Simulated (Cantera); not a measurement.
Predominance diagram of Sr at 1550 K against the partial pressures of O2 and F2 (log10, bar). Source: NASA polynomial tables (part measured, part estimated), evaluated in Cantera. Candidates: Sr(l), SrF2(s), SrO(s). Only these pure phases compete in this equilibrium. Not in the tables: the peroxide, oxide halides.

Problem. Which phase is stable at these pairs, and which metal-bearing vapour leads over it? (1, -23.1); (-12.8, -2.9); (-3.2, -5.8); (-6.4, -11.6); (-0.1, -17.3); (-13.8, -17.3); (-14.9, -17.3)

Solution. 
| log p(O2) | log p(F2) | phase | chief vapour | log p (bar) |
|---|---|---|---|---|
| 1 | -23.1 | SrO(s) | SrO | -11.1 |
| -12.8 | -2.9 | SrF2(s) | SrF2 | -5.3 |
| -3.2 | -5.8 | SrF2(s) | SrF2 | -5.3 |
| -6.4 | -11.6 | SrF2(s) | SrF2 | -5.3 |
| -0.1 | -17.3 | SrF2(s) | SrF2 | -5.3 |
| -13.8 | -17.3 | SrF2(s) | SrF2 | -5.3 |
| -14.9 | -17.3 | SrF2(s) | SrF2 | -5.3 |
